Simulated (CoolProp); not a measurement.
A single-stage vapour-compression cycle with the fluid: evaporating at 282.15 K (dew point), condensing at 326.15 K (bubble point), superheat 8 K, subcooling 8 K, compressor efficiency 0.85, no pressure losses. The same conditions are run with several fluids, on thermodynamics alone (safety and materials aside).

Model: reference Helmholtz-energy equation of state of each fluid (R227EA: Lemmon 2016; n-perfluorobutane: Gao 2022; sulfur dioxide: Gao 2016; carbonyl sulfide: Lemmon 2006; cis-2-butene: Lemmon 2005; diethyl ether: Thol 2014), in CoolProp.

```csv
fluid,cooling COP,pressure ratio,discharge temperature (K),refrigerating effect (kJ/kg),volumetric capacity (kJ/m³)
R227EA,(withheld),3.66,326.2,83.9,(withheld)
n-perfluorobutane,4.14,3.89,326.2,59.3,962
sulfur dioxide,4.72,4.12,402.5,327,2010
carbonyl sulfide,(withheld),2.87,372.3,219,5160
cis-2-butene,4.89,3.92,342.9,339,1020
diethyl ether,4.88,5.04,331.9,308,360
```

### Question
Complete the blanks.

### Answer

- R227EA, cooling COP: 4.36
- R227EA, volumetric capacity (kJ/m³): 1750
- carbonyl sulfide, cooling COP: 4.52

The compression ends wet for: R227EA; n-perfluorobutane.
